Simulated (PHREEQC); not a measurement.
2.6 g of hydrous ferric oxide (600 m²/g; 0.2 weak and 0.005 strong sites per Fe, Dzombak-Morel constants, diffuse double layer) in 1 kg of water with 0.05 mol/kgw of an inert sodium salt and 2.3e-05 mol CdCl2, at 25 °C; the pH is set by adding NaOH or the inert anion's acid. Oxygen is held at 0.21 atm. The system is closed to CO2. Nothing may precipitate in this run.

Model: ion-association model, wateq4f.dat, run in PHREEQC.

**Question.** Predict surface charge σ (C/m²), surface potential ψ (mV) at pH = 4, 5.33, 10.67, 11.33, 12.

**Answer.** 
```tsv
pH	surface charge σ (C/m²)	surface potential ψ (mV)
4	0.296	159
5.33	0.147	124
10.67	-0.126	-116
11.33	-0.196	-137
12	-0.281	-151
```

Species that the database lacks are ignored.
